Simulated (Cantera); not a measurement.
Charge: 1 mol SiC, a varied amount of N₂O, 82 mol N₂, equilibrated at 975 Torr.

These are equilibrium values from Cantera (NASA tables, ideal gas, pure condensed phases), not measurements of a reactor. Candidate condensed phases: C, Si, SiC, SiO₂, Si₂N₂O, Si₃N₄; 34 gas species. Mutual solubility and eutectic melting of coexisting phases are not modelled. Rates play no part.

Stable condensed phases, one row left out:

```
T in K \ n(N₂O) in mol
         0.076  0.11  0.15   0.2  0.28  0.38  0.53  0.73     1
   2125      A     A     A     B     B     B     B     B     B
   2025      B     B     B     B     B     B     B     B     B
   1925      B     B     B     B     B     B     B     C     D
   1825      B     B     B     B     B     C     C     D     D
   1725      E     E     E     F     F     F     F     G     G
   1625      F     F     F     F     F     F     F     G     G
   1525      F     F     F     F     F     F     G     G     G
   1425      F     F     F     F     F     F     G     G     G
   1325      F     F     F     F     F     F     G     G     G
   1225      F     F     F     F     F     F     G     G     G
   1125      F     F     F     F     F     F     G     G     H
    925      F     F     F     F     F     F     H     H     H
```

A: SiC; B: SiC + Si₃N₄; C: SiC + Si₂N₂O + Si₃N₄; D: SiC + Si₂N₂O; E: C + Si₃N₄; F: C + Si₂N₂O + Si₃N₄; G: C + Si₂N₂O; H: C + SiO₂ + Si₂N₂O.

### Question
Give the row for 1025 K.

### Answer
0.076: C + Si₂N₂O + Si₃N₄; 0.11: C + Si₂N₂O + Si₃N₄; 0.15: C + Si₂N₂O + Si₃N₄; 0.2: C + Si₂N₂O + Si₃N₄; 0.28: C + Si₂N₂O + Si₃N₄; 0.38: C + Si₂N₂O + Si₃N₄; 0.53: C + Si₂N₂O; 0.73: C + SiO₂ + Si₂N₂O; 1: C + SiO₂ + Si₂N₂O.
